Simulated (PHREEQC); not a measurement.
Part of a PHREEQC output (Pitzer model, pitzer.dat) (species under 1e-09 mol/kgw left out):

```
Initial solution 1.

-----------------------------Solution composition------------------------------

	Elements           Molality       Moles

	C(4)              4.800e-01   4.800e-01
	Cl                6.000e-01   6.000e-01
	K                 1.560e+00   1.560e+00
	Si                1.400e-04   1.400e-04

----------------------------Description of solution----------------------------

                                       pH  =  11.629      Charge balance
                                       pe  =   4.000
    Specific Conductance (µS/cm,  25°C)  = 104300
                        Density (g/cm³)  =   1.07661
                               Volume (L)  =   1.03211
                        Activity of water  =   0.961
                 Ionic strength (mol/kgw)  =   2.035e+00
                       Mass of water (kg)  =   1.000e+00
                 Total alkalinity (eq/kg)  =   9.600e-01
                       Total CO2 (mol/kg)  =   4.800e-01
                       Temperature (°C)  =  25.00
                  Electrical balance (eq)  =  -3.003e-12
 Percent error, 100*(Cat-|An|)/(Cat+|An|)  =  -0.00
                               Iterations  =  19
                         Gamma iterations  =   4
                      Osmotic coefficient  =   0.84052
                         Density of water  =   0.99704
                                  Total H  = 1.110230e+02
                                  Total O  = 5.695178e+01

----------------------------Distribution of species----------------------------

                                                    MacInnes  MacInnes
                                MacInnes       Log       Log       Log    mole V
   Species          Molality    Activity  Molality  Activity     Gamma  cm³/mol

   OH-             5.004e-03   4.139e-03    -2.301    -2.383    -0.082     -0.58
   H2O             5.551e+01   9.607e-01     1.744    -0.017     0.000     18.07
C(4)          4.800e-01
   CO3-2           4.748e-01   5.607e-02    -0.323    -1.251    -0.928      2.66
   HCO3-           5.182e-03   2.877e-03    -2.285    -2.541    -0.256     29.42
   CO2             1.325e-08   1.544e-08    -7.878    -7.811     0.066     34.43
Cl            6.000e-01
   Cl-             6.000e-01   3.440e-01    -0.222    -0.463    -0.242     19.30
K             1.560e+00
   K+              1.560e+00   8.258e-01     0.193    -0.083    -0.276     10.35
Si            1.400e-04
   H3SiO4-         9.988e-05   4.411e-05    -4.001    -4.355    -0.355     29.29
   H2SiO4-2        3.947e-05   1.277e-06    -4.404    -5.894    -1.490     (0)
   H4SiO4          6.496e-07   7.027e-07    -6.187    -6.153     0.034     52.08

------------------------------Saturation indices-------------------------------

  Phase               SI** log IAP   log K(298 K,   1 atm)

  Chalcedony       -2.57     -6.12   -3.55  SiO2
  CO2(g)           -6.34     -7.81   -1.47  CO2
  H2O(g)           -1.52     -0.02    1.50  H2O
  Kalicinite       -3.02    -12.96   -9.94  KHCO3
  Quartz           -2.14     -6.12   -3.98  SiO2
  SiO2(a)          -3.46     -6.12   -2.66  SiO2
  Sylvite          -1.45     -0.55    0.90  KCl

**For a gas, SI = log10(fugacity). Fugacity = pressure * phi / 1 atm.
  For ideal gases, phi = 1.
```

What share of the Si does its main species hold, and what mean charge does dissolved Si carry?

H3SiO4- holds 71 % of the Si; over all its species the charge per Si is -1.28.

Precipitation was switched off in this run. Species that the database lacks are ignored. In brines, pH and single-ion activities rest on the MacInnes convention. Rows of some solids may be left out of the saturation table. The pe isn't typed and stays at its default of 4, so the indices of metals, sulfur and redox gases mean little.
